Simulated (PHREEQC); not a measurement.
PHREEQC input (ion-association model, phreeqc.dat):

```
SOLUTION 1
  temp 20
  units mol/kgw
  pH 7 charge
  S(6) 0.11
  N(-3) 0.22
END
```

Output:

```
Initial solution 1.

-----------------------------Solution composition------------------------------

	Elements           Molality       Moles

	N(-3)             2.200e-01   2.200e-01
	S(6)              1.100e-01   1.100e-01

----------------------------Description of solution----------------------------

                                       pH  =   5.448      Charge balance
                                       pe  =   4.000
    Specific Conductance (µS/cm,  20°C)  = 15217
                        Density (g/cm³)  =   1.00685
                               Volume (L)  =   1.00763
                        Activity of water  =   0.995
                 Ionic strength (mol/kgw)  =   2.507e-01
                       Mass of water (kg)  =   1.000e+00
                 Total alkalinity (eq/kg)  =   6.275e-13
                       Temperature (°C)  =  20.00
                  Electrical balance (eq)  =  -3.724e-11
 Percent error, 100*(Cat-|An|)/(Cat+|An|)  =  -0.00
                               Iterations  =   5
                                  Total H  = 1.118924e+02
                                  Total O  = 5.594622e+01

----------------------------Distribution of species----------------------------

                                               Log       Log       Log    mole V
   Species          Molality    Activity  Molality  Activity     Gamma  cm³/mol

   H+              4.515e-06   3.568e-06    -5.345    -5.448    -0.102      0.00
   OH-             2.765e-09   1.909e-09    -8.558    -8.719    -0.161     -3.63
   H2O             5.551e+01   9.951e-01     1.744    -0.002     0.000     18.05
H(0)          1.790e-22
   H2              8.948e-23   9.480e-23   -22.048   -22.023     0.025     28.61
N(-3)         2.200e-01
   NH4+            1.804e-01   1.193e-01    -0.744    -0.923    -0.180     18.11
   NH4SO4-         3.964e-02   2.933e-02    -1.402    -1.533    -0.131     37.20
   NH3             1.255e-05   1.330e-05    -4.901    -4.876     0.025     24.19
O(0)          0.000e+00
   O2              0.000e+00   0.000e+00   -50.004   -49.979     0.025     29.98
S(6)          1.100e-01
   SO4-2           7.036e-02   1.909e-02    -1.153    -1.719    -0.566     15.49
   NH4SO4-         3.964e-02   2.933e-02    -1.402    -1.533    -0.131     37.20
   HSO4-           8.041e-06   5.951e-06    -5.095    -5.225    -0.131     40.31

------------------------------Saturation indices-------------------------------

  Phase               SI** log IAP   log K(293 K,   1 atm)

  H2(g)           -18.94    -22.02   -3.09  H2
  H2O(g)           -1.64     -0.00    1.63  H2O
  NH3(g)           -6.78     -4.88    1.90  NH3
  O2(g)           -47.12    -49.98   -2.85  O2

**For a gas, SI = log10(fugacity). Fugacity = pressure * phi / 1 atm.
  For ideal gases, phi = 1.
```

Precipitation was switched off in this run. Complexes and solids missing from the database can't appear. Rows of some solids may be left out of the saturation table. The pe isn't typed and stays at its default of 4, so the indices of metals, sulfur and redox gases mean little. The printed conductance leaves out ions that have no diffusion coefficient in the database.
